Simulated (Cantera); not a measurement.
A Cantera script and what it prints.

```python
import numpy as np
import cantera as ct

gas_names = """
    S2
""".split()
cond_names = """
    Ni3S2(I) Ni3S2(II) Ni3S2(L) NiS(b) NiS(a) NiS(L)
""".split()


# ... load() reads the species with a 1 bar reference pressure and builds the phases ...
species = {s.name: s for s in load("nasa_gas.yaml", gas_names) + load("nasa_condensed.yaml", cond_names)}
# Each term lists the table entries of one substance; the one whose range holds T is used.
reactions = {
    'S2(g) + 2 Ni3S2 = 6 NiS':
        [(-1, ['S2']), (-2, ['Ni3S2(I)', 'Ni3S2(II)', 'Ni3S2(L)']), (6, ['NiS(b)', 'NiS(a)', 'NiS(L)'])],
}


def pick(names, T):
    return next(species[n] for n in names if species[n].thermo.min_temp <= T <= species[n].thermo.max_temp)


results = []
for label, terms in reactions.items():
    print(label)
    print("     T/K   dH/kJ  dS/(J/K)   dG/kJ   log10 K")
    for T in [1725, 1775, 1825, 1875, 1925, 1975, 2025, 2075, 2125, 2175]:
        used = [(nu, pick(names, T)) for nu, names in terms]
        dH = sum(nu * s.thermo.h(T) for nu, s in used) / 1e6
        dS = sum(nu * s.thermo.s(T) for nu, s in used) / 1e3
        dG = dH - T * dS / 1e3
        logK = -dG * 1e6 / (ct.gas_constant * T * np.log(10))
        results.append((label, T, dH, dS, dG, logK, [s.name for _, s in used]))
        print(f"{T:8g} {dH:8.1f} {dS:8.1f} {dG:8.1f} {logK:8.2f}")
```

Output:

```
S2(g) + 2 Ni3S2 = 6 NiS
     T/K   dH/kJ  dS/(J/K)   dG/kJ   log10 K
    1725   -145.0   -136.2     90.0    -2.72
    1775   -143.1   -135.1     96.7    -2.85
    1825   -141.3   -134.1    103.5    -2.96
    1875   -139.4   -133.1    110.2    -3.07
    1925   -137.5   -132.1    116.8    -3.17
    1975   -135.7   -131.2    123.4    -3.26
    2025   -133.8   -130.2    129.9    -3.35
    2075   -132.0   -129.3    136.4    -3.43
    2125   -130.1   -128.5    142.8    -3.51
    2175   -128.3   -127.6    149.2    -3.58
```

Standard-state values (1 bar) from the NASA 1993 polynomials, evaluated with Cantera. Condensed species are held in their standard states even where they would react or evaporate.
